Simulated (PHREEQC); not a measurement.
Consider water at 25 °C with 1.4 mmol/kgw FeSO4, 170 mmol/kgw CuCl2, 0.8 mmol/kgw H2SO4 and 4 mmol/kgw NaCl. Closed to the air; pH follows from the charge balance.

Computed with PHREEQC (ion-association model, wateq4f.dat).

Give the saturation index SI = log(IAP/K) of Cu(OH)2 (Cu(OH)2), Atacamite (Cu2(OH)3Cl), Tenorite (CuO), Halite (NaCl), Melanterite (FeSO4:7H2O), before anything precipitates. Which could form?

Cu(OH)2 -4.26; Atacamite -2.19; Tenorite -3.24; Halite -4.82; Melanterite -5.02. All of them are undersaturated. (pH 2.92.)
